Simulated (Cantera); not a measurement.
A closed system holds: 1 mol CCl4, 0.14 mol CH4, at 2800 K and 0.240 bar.

Method: chemical equilibrium by Gibbs-energy minimisation in Cantera with the NASA 1993 tables (ideal gas, pure condensed phases). Candidate condensed phases: C, C6H6, C7H8, C8H18; 91 gas species. The tables' values for CCl are old estimates; treat these amounts as uncertain. Rates play no part.

Base state: Cl 0.856, HCl 0.136, Cl2 0.00401, H 0.00306, H2 0.000337, C3 0.000132, C2Cl2 9.73e-5, C2HCl 8.03e-5 (mole fractions); condensed: C(graphite).

Problem. What changes in the equilibrium state with this change: pressure from 0.240 bar to 1.70e-5 bar?

Solution. 
```csv
species,before,after
Cl,0.856,0.753
H,0.00306,0.105
C,2.75e-5,0.0988
HCl,0.136,0.000291
C2,1.28e-5,0.0118
C3,0.000132,0.0307
C2Cl2,9.73e-5,<1e-9
Cl2,0.00401,2.20e-7
CCl2,1.52e-5,<1e-9
"C(graphite), mol",1.14,0
```

Problem. What changes in the equilibrium state with this change: CH4 from 0.14 to 0.014 mol?

Solution. 
```
species             before     after
----------------  --------  --------
Cl                   0.856     0.980
HCl                  0.136    0.0138
Cl2                0.00401   0.00525
H                  0.00306  0.000271
H2                0.000337   2.63e-6
C2H2 (acetylene)   1.12e-5   8.76e-8
C2H                1.29e-5   1.14e-6
C2HCl              8.03e-5   8.13e-6
C2Cl2              9.73e-5  0.000128
C(graphite), mol      1.14      1.01
```
